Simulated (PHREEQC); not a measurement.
PHREEQC input (ion-association model, phreeqc.dat):

```
SOLUTION 1
  temp 25
  units mol/kgw
  pH 7 charge
  K 0.225
  C(4) 1 CO2(g) 0
END
```

Output:

```
Initial solution 1.

-----------------------------Solution composition------------------------------

	Elements           Molality       Moles

	C(4)              2.569e-01   2.569e-01  Equilibrium with CO2(g)
	K                 2.250e-01   2.250e-01

----------------------------Description of solution----------------------------

                                       pH  =   7.046      Charge balance
                                       pe  =   4.000
    Specific Conductance (µS/cm,  25°C)  = 20692
                        Density (g/cm³)  =   1.01186
                               Volume (L)  =   1.01193
                        Activity of water  =   0.992
                 Ionic strength (mol/kgw)  =   2.253e-01
                       Mass of water (kg)  =   1.000e+00
                 Total alkalinity (eq/kg)  =   2.250e-01
                       Total CO2 (mol/kg)  =   2.569e-01
                       Temperature (°C)  =  25.00
                  Electrical balance (eq)  =   6.117e-16
 Percent error, 100*(Cat-|An|)/(Cat+|An|)  =   0.00
                               Iterations  =   6
                                  Total H  = 1.112369e+02
                                  Total O  = 5.624469e+01

----------------------------Distribution of species----------------------------

                                               Log       Log       Log    mole V
   Species          Molality    Activity  Molality  Activity     Gamma  cm³/mol

   OH-             1.599e-07   1.115e-07    -6.796    -6.953    -0.157     -3.44
   H+              1.135e-07   9.002e-08    -6.945    -7.046    -0.101      0.00
   H2O             5.551e+01   9.918e-01     1.744    -0.004     0.000     18.07
C(4)          2.569e-01
   HCO3-           2.244e-01   1.658e-01    -0.649    -0.780    -0.131     25.62
   CO2             3.213e-02   3.384e-02    -1.493    -1.471     0.023     34.43
   CO3-2           2.898e-04   8.638e-05    -3.538    -4.064    -0.526     -3.49
   (CO2)2          1.996e-05   2.102e-05    -4.700    -4.677     0.023     68.87
H(0)          1.089e-25
   H2              5.447e-26   5.737e-26   -25.264   -25.241     0.023     28.61
K             2.250e-01
   K+              2.250e-01   1.581e-01    -0.648    -0.801    -0.153      9.36
O(0)          0.000e+00
   O2              0.000e+00   0.000e+00   -41.927   -41.905     0.023     30.40

------------------------------Saturation indices-------------------------------

  Phase               SI** log IAP   log K(298 K,   1 atm)

  CO2(g)           -0.00     -1.47   -1.47  CO2	 Pressure   1.0 atm, phi 0.994
  H2(g)           -22.14    -25.24   -3.10  H2
  H2O(g)           -1.51     -0.00    1.50  H2O
  O2(g)           -39.01    -41.90   -2.89  O2

**For a gas, SI = log10(fugacity). Fugacity = pressure * phi / 1 atm.
  For ideal gases, phi = 1.
```

This is a speciation only: nothing precipitates in the calculation. Rows of some solids may be left out of the saturation table. The pe isn't typed and stays at its default of 4, so the indices of metals, sulfur and redox gases mean little.
